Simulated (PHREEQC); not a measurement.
PHREEQC input (ion-association model, phreeqc.dat):

```
SOLUTION 1
  temp 25
  units mol/kgw
  pH 7 charge
  K 0.016
END
```

Output (species under 1e-08 mol/kgw left out):

```
Initial solution 1.

-----------------------------Solution composition------------------------------

	Elements           Molality       Moles

	K                 1.600e-02   1.600e-02

----------------------------Description of solution----------------------------

                                       pH  =  12.143      Charge balance
                                       pe  =   4.000
    Specific Conductance (µS/cm,  25°C)  = 3983
                        Density (g/cm³)  =   0.99786
                               Volume (L)  =   1.00305
                        Activity of water  =   0.999
                 Ionic strength (mol/kgw)  =   1.600e-02
                       Mass of water (kg)  =   1.000e+00
                 Total alkalinity (eq/kg)  =   1.600e-02
                       Temperature (°C)  =  25.00
                  Electrical balance (eq)  =  -2.220e-16
 Percent error, 100*(Cat-|An|)/(Cat+|An|)  =  -0.00
                               Iterations  =   6
                                  Total H  = 1.110284e+02
                                  Total O  = 5.552222e+01

----------------------------Distribution of species----------------------------

                                               Log       Log       Log    mole V
   Species          Molality    Activity  Molality  Activity     Gamma  cm³/mol

   OH-             1.600e-02   1.405e-02    -1.796    -1.852    -0.056     -4.00
   H2O             5.551e+01   9.995e-01     1.744    -0.000     0.000     18.07
K             1.600e-02
   K+              1.600e-02   1.406e-02    -1.796    -1.852    -0.056      9.09

------------------------------Saturation indices-------------------------------

  Phase               SI** log IAP   log K(298 K,   1 atm)

  H2(g)           -32.33    -35.44   -3.10  H2
  H2O(g)           -1.50     -0.00    1.50  H2O
  O2(g)           -18.62    -21.51   -2.89  O2

**For a gas, SI = log10(fugacity). Fugacity = pressure * phi / 1 atm.
  For ideal gases, phi = 1.
```

Precipitation was switched off in this run. Rows of some solids may be left out of the saturation table. The pe isn't typed and stays at its default of 4, so the indices of metals, sulfur and redox gases mean little.
